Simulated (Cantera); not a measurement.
What does this Cantera script print?

```python
import numpy as np
import cantera as ct

gas = ct.Solution("gri30.yaml")
gas.TPX = 323, 101325, {'CH3OH': 1, 'O2': 1.07, 'N2': 4.03}
flame = ct.FreeFlame(gas, width=0.04)
flame.set_refine_criteria(ratio=3, slope=0.08, curve=0.16)
flame.transport_model = "mixture-averaged"
flame.solve(loglevel=0, auto=True)
z, T = flame.grid, flame.T
thick = (T[-1] - T[0]) / np.gradient(T, z).max()
show = ['CH3OH', 'O2', 'CH2CO', 'HO2', 'H2O2', 'H2O']
print(f"laminar burning velocity  {flame.velocity[0] * 100:.3f} cm/s")
print(f"burnt temperature         {T[-1]:.1f} K")
print(f"thermal thickness         {thick * 1e3:.4f} mm")
print(f"grid points               {len(z)}")
z0 = z[flame.heat_release_rate.argmax()]
print(f"{'z/mm':>9s}{'T/K':>9s}{'u/(m/s)':>9s}" + "".join(f"{s:>11s}" for s in show))
rows = []
for k in (-3, -2, -1.5, -1, -0.5, -0.25, 0, 0.25, 0.5, 1, 2, 4, 8):
    zz = z0 + k * thick
    rows.append([k * thick, np.interp(zz, z, T), np.interp(zz, z, flame.velocity),
                 *(np.interp(zz, z, flame.X[gas.species_index(s)]) for s in show)])
    print(f"{rows[-1][0] * 1e3:9.3f}{rows[-1][1]:9.1f}{rows[-1][2]:9.3f}" + "".join(f"{x:11.3e}" for x in rows[-1][3:]))
```

Result:

```
laminar burning velocity  54.799 cm/s
burnt temperature         2040.8 K
thermal thickness         0.2753 mm
grid points               131
     z/mm      T/K  u/(m/s)      CH3OH         O2      CH2CO        HO2       H2O2        H2O
   -0.826    323.1    0.550  1.635e-01  1.749e-01  2.847e-11  6.211e-08  2.351e-07  2.722e-05
   -0.551    325.5    0.557  1.625e-01  1.737e-01  1.089e-09  1.129e-06  4.279e-06  4.269e-04
   -0.413    336.5    0.580  1.609e-01  1.716e-01  1.070e-08  6.712e-06  2.424e-05  2.184e-03
   -0.275    426.8    0.751  1.536e-01  1.627e-01  2.235e-07  7.637e-05  2.029e-04  1.560e-02
   -0.138    855.2    1.582  1.120e-01  1.248e-01  3.165e-06  8.540e-04  1.153e-03  7.537e-02
   -0.069   1241.6    2.386  6.251e-02  8.727e-02  8.173e-06  2.302e-03  1.683e-03  1.276e-01
    0.000   1623.9    3.242  1.040e-02  4.807e-02  1.563e-05  1.680e-03  2.581e-04  1.823e-01
    0.069   1763.9    3.549  1.706e-04  2.496e-02  4.446e-06  5.474e-05  1.212e-06  2.105e-01
    0.138   1806.7    3.623  7.133e-07  1.214e-02  3.256e-07  7.249e-06  3.437e-07  2.216e-01
    0.275   1852.2    3.689  4.108e-09  3.826e-03  2.475e-09  2.395e-06  2.711e-07  2.250e-01
    0.551   1897.9    3.759  7.115e-12  1.649e-03  7.011e-12  1.121e-06  1.858e-07  2.238e-01
    1.101   1943.8    3.837  1.278e-14  9.249e-04  5.953e-15  6.463e-07  1.163e-07  2.259e-01
    2.202   1984.5    3.908  1.090e-14  4.337e-04  1.154e-15  3.133e-07  6.348e-08  2.292e-01
```

Model: GRI-Mech 3.0 (53 species, 325 reactions), integrated in Cantera. GRI-Mech 3.0 was tuned for natural gas; its chemistry of methanol as a main component is partial and can be far from experiment. Burning velocities carry a grid error of a few per cent, more on coarse grids.
